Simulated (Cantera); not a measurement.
Source: NASA polynomial tables (part measured, part estimated), evaluated in Cantera. Values are per mole of reaction as written; species without (g) are pure solids or liquids, kept so even where they would boil at 1 bar.

2 HCl(g) + TiCl2 ⇌ H2(g) + TiCl4

```
T (K)  ΔH° (kJ)  ΔS° (J/K)  ΔG° (kJ)  log10 K
-----  --------  ---------  --------  -------
423           ?          ?         ?        ?
448           ?          ?         ?        ?
473       -96.4      -57.7     -69.1     7.63
498           ?          ?         ?        ?
523       -94.3      -53.5     -66.3     6.62
548       -93.3      -51.6     -65.0     6.20
```

Fill in the missing entries.


- 423, ΔH° (kJ): -98.5
- 423, ΔS° (J/K): -62.4
- 423, ΔG° (kJ): -72.1
- 423, log10 K: 8.90
- 448, ΔH° (kJ): -97.5
- 448, ΔS° (J/K): -60.0
- 448, ΔG° (kJ): -70.6
- 448, log10 K: 8.23
- 498, ΔH° (kJ): -95.3
- 498, ΔS° (J/K): -55.5
- 498, ΔG° (kJ): -67.7
- 498, log10 K: 7.10
